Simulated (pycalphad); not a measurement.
## Phase fractions of Al-1.07Si-1.73C (at.%)

CALPHAD calculation (pycalphad, COST 507 light-alloy database (1999)), 1 atm. The data set is of 1999 and partly superseded. Amounts are mole fractions of atoms.

| T (°C) | LIQUID | AL4C3 | AL8SIC7 | FCC_A1 | AL4SIC4 | DIAMOND_A4 |
|---|---|---|---|---|---|---|
| 1577 | 0.972 | 0.028 | - | - | - | - |
| 1527 | 0.967 | 0.033 | - | - | - | - |
| 1477 | 0.964 | 0.036 | - | - | - | - |
| 1427 | 0.962 | 0.038 | - | - | - | - |
| 1377 | 0.961 | 0.039 | - | - | - | - |
| 1327 | 0.961 | 0.039 | - | - | - | - |
| 1277 | 0.960 | 0.040 | - | - | - | - |
| 1227 | 0.960 | 0.040 | - | - | - | - |
| 1177 | 0.960 | 0.040 | - | - | - | - |
| 1127 | 0.960 | 0.040 | - | - | - | - |
| 1077 | 0.960 | 0.040 | - | - | - | - |
| 1027 | 0.960 | 0.040 | - | - | - | - |
| 977 | 0.960 | 0.040 | - | - | - | - |
| 927 | 0.960 | 0.040 | - | - | - | - |
| 877 | 0.960 | 0.040 | - | - | - | - |
| 827 | 0.960 | 0.040 | - | - | - | - |
| 777 | 0.960 | 0.040 | - | - | - | - |
| 727 | 0.960 | 0.040 | - | - | - | - |
| 677 | 0.960 | 0.035 | 0.005 | - | - | - |
| 627 | 0.059 | - | 0.040 | 0.902 | - | - |
| 577 | - | - | 0.038 | 0.960 | 0.002 | - |
| 527 | - | - | - | 0.961 | 0.039 | - |
| 477 | - | - | - | 0.961 | 0.039 | 0.001 |
| 427 | - | - | - | 0.958 | 0.039 | 0.003 |
| 377 | - | - | 0.040 | 0.954 | - | 0.006 |
| 327 | - | - | 0.040 | 0.953 | - | 0.007 |
| 277 | - | - | 0.040 | 0.953 | - | 0.008 |
| 227 | - | - | 0.040 | 0.952 | - | 0.008 |

Database names, with the compositions (at.%) that they take in these runs: AL4C3: Al 57 C 43; AL8SIC7: Al 50 C 44 Si 6; AL4SIC4: Al 44 C 44 Si 11. FCC_A1 is fcc; DIAMOND_A4 is diamond (Si).
